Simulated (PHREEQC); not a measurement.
Acid mine or pickling water: an equilibrium model

Synthetic water in mmol/kgw, 20 °C, pH 2.68, pe 8.2:

| constituent | mmol/kgw |
|---|---|
| Na | 101 |
| K | 0.445 |
| Ca | 3.66 |
| Mg | 1.28 |
| Cl | 26.9 |
| S(6) | 42.4 |
| Zn | 0.026 |
| N(5) | 0.133 |

Valence states are taken as typed.

Computed with PHREEQC (ion-association model, phreeqc.dat).

**Question.** Give the saturation index SI = log(IAP/K) of Gypsum (CaSO4:2H2O), Halite (NaCl), before anything precipitates. Which could form?

**Answer.** Gypsum -0.48; Halite -4.40. All of them are undersaturated. (pH 2.68.)
